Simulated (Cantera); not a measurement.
Input (Python, Cantera) and output of one run.

```python
import numpy as np
import cantera as ct

gas_names = """
    S2 N2 H2S NH3
""".split()
cond_names = """
    Ni3S2(I) Ni3S2(II) Ni3S2(L) NiS2(s) NiS2(L) NiS(b) NiS(a) NiS(L) S(cr1) S(cr2) S(L)
""".split()


# ... load() reads the species with a 1 bar reference pressure and builds the phases ...
species = {s.name: s for s in load("nasa_gas.yaml", gas_names) + load("nasa_condensed.yaml", cond_names)}
# Each term lists the table entries of one substance; the one whose range holds T is used.
reactions = {
    'Ni3S2 + 2 S2(g) = 3 NiS2':
        [(-1, ['Ni3S2(I)', 'Ni3S2(II)', 'Ni3S2(L)']), (-2, ['S2']), (3, ['NiS2(s)', 'NiS2(L)'])],
    'N2(g) + 3 NiS + 3 H2S(g) = 3 NiS2 + 2 NH3(g)':
        [(-1, ['N2']), (-3, ['NiS(b)', 'NiS(a)', 'NiS(L)']), (-3, ['H2S']), (3, ['NiS2(s)', 'NiS2(L)']), (2, ['NH3'])],
    'S + Ni3S2 = 3 NiS':
        [(-1, ['S(cr1)', 'S(cr2)', 'S(L)']), (-1, ['Ni3S2(I)', 'Ni3S2(II)', 'Ni3S2(L)']), (3, ['NiS(b)', 'NiS(a)', 'NiS(L)'])],
}


def pick(names, T):
    return next(species[n] for n in names if species[n].thermo.min_temp <= T <= species[n].thermo.max_temp)


results = []
for label, terms in reactions.items():
    print(label)
    print("     T/K   dH/kJ  dS/(J/K)   dG/kJ   log10 K")
    for T in [300, 700, 725, 750, 775, 800, 825, 850, 875, 900, 925]:
        used = [(nu, pick(names, T)) for nu, names in terms]
        dH = sum(nu * s.thermo.h(T) for nu, s in used) / 1e6
        dS = sum(nu * s.thermo.s(T) for nu, s in used) / 1e3
        dG = dH - T * dS / 1e3
        logK = -dG * 1e6 / (ct.gas_constant * T * np.log(10))
        results.append((label, T, dH, dS, dG, logK, [s.name for _, s in used]))
        print(f"{T:8g} {dH:8.1f} {dS:8.1f} {dG:8.1f} {logK:8.2f}")
```

Result:

```
Ni3S2 + 2 S2(g) = 3 NiS2
     T/K   dH/kJ  dS/(J/K)   dG/kJ   log10 K
     300   -434.6   -374.4   -322.2    56.11
     700   -425.9   -355.5   -177.0    13.21
     725   -425.4   -354.8   -168.2    12.12
     750   -424.9   -354.2   -159.3    11.09
     775   -424.5   -353.6   -150.5    10.14
     800   -424.0   -352.9   -141.6     9.25
     825   -423.5   -352.3   -132.8     8.41
     850   -480.0   -420.5   -122.6     7.53
     875   -480.4   -420.9   -112.1     6.69
     900   -480.7   -421.3   -101.5     5.89
     925   -481.0   -421.6    -91.0     5.14
N2(g) + 3 NiS + 3 H2S(g) = 3 NiS2 + 2 NH3(g)
     T/K   dH/kJ  dS/(J/K)   dG/kJ   log10 K
     300   -160.9   -366.4    -51.0     8.88
     700   -176.5   -388.3     95.4    -7.12
     725   -176.0   -387.7    105.1    -7.57
     750   -175.6   -387.2    114.7    -7.99
     775   -175.2   -386.7    124.4    -8.39
     800   -174.9   -386.2    134.1    -8.75
     825   -174.5   -385.8    143.7    -9.10
     850   -174.2   -385.4    153.4    -9.42
     875   -173.9   -385.0    163.0    -9.73
     900   -173.6   -384.7    172.6   -10.02
     925   -173.3   -384.4    182.2   -10.29
S + Ni3S2 = 3 NiS
     T/K   dH/kJ  dS/(J/K)   dG/kJ   log10 K
     300    -47.3     -7.0    -45.2     7.87
     700    -34.0      9.7    -40.8     3.04
     725    -34.3      9.3    -41.0     2.96
     750    -34.5      8.9    -41.3     2.87
     775    -34.8      8.6    -41.5     2.80
     800    -35.0      8.3    -41.7     2.72
     825    -35.3      8.0    -41.9     2.65
     850    -92.5    -61.0    -40.6     2.50
     875    -93.6    -62.3    -39.1     2.33
     900    -94.7    -63.5    -37.5     2.18
     925    -95.7    -64.6    -35.9     2.03
```

Source: NASA polynomial tables (part measured, part estimated), evaluated in Cantera. Condensed species are held in their standard states even where they would react or evaporate.
